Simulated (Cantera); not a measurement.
**Reactions in the system Cr-H-N**

Standard-state values (1 bar) from the NASA 1993 polynomials, evaluated with Cantera. Values are per mole of reaction as written; species without (g) are pure solids or liquids, kept so even where they would boil at 1 bar.

2 NH3(g) + 2 Cr ⇌ 3 H2(g) + 2 CrN

| T (K) | ΔH° (kJ) | ΔS° (J/K) | ΔG° (kJ) | log10 K |
|---|---|---|---|---|
| 700 | -122.3 | 79.2 | -177.7 | 13.26 |
| 750 | -120.5 | 81.6 | -181.7 | 12.66 |
| 800 | -118.9 | 83.7 | -185.9 | 12.13 |
| 850 | -117.4 | 85.5 | -190.1 | 11.68 |
| 900 | -116.0 | 87.1 | -194.4 | 11.28 |
| 950 | -114.8 | 88.4 | -198.8 | 10.93 |
| 1000 | -113.7 | 89.5 | -203.2 | 10.62 |
| 1050 | -112.8 | 90.5 | -207.7 | 10.33 |
| 1100 | -111.9 | 91.2 | -212.3 | 10.08 |
